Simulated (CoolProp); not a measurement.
A single-stage vapour-compression cycle with the fluid: evaporating at 208.15 K (dew point), condensing at 240.15 K (bubble point), superheat 8 K, subcooling 8 K, compressor efficiency 0.7, no pressure losses. The same conditions are run with several fluids, on thermodynamics alone (safety and materials aside).

Computed with CoolProp (reference Helmholtz-energy equation of state of each fluid (ethane: Bücker 2006; chlorine: Thol 2021; ethylene: Smukala 2000; R143a: Lemmon and Jacobsen 2000; R1234yf: Lemmon 2022; dimethyl ether: Wu 2011)).

### Question
Rank ethane, chlorine, ethylene, R143a, R1234yf, dimethyl ether by cooling COP, highest first.

### Answer
R1234yf (4.25), R143a (4.20), dimethyl ether (4.17), ethane (4.03), chlorine (3.90), ethylene (3.83)

```csv
fluid,pressure ratio,discharge temperature (K),refrigerating effect (kJ/kg),volumetric capacity (kJ/m³)
ethane,3.14,286.1,404,2240
chlorine,5.17,370.5,285,232
ethylene,2.84,292.5,364,3980
R143a,4.74,280.3,213,410
R1234yf,5.60,270.9,176,175
dimethyl ether,5.92,301.5,466,142
```
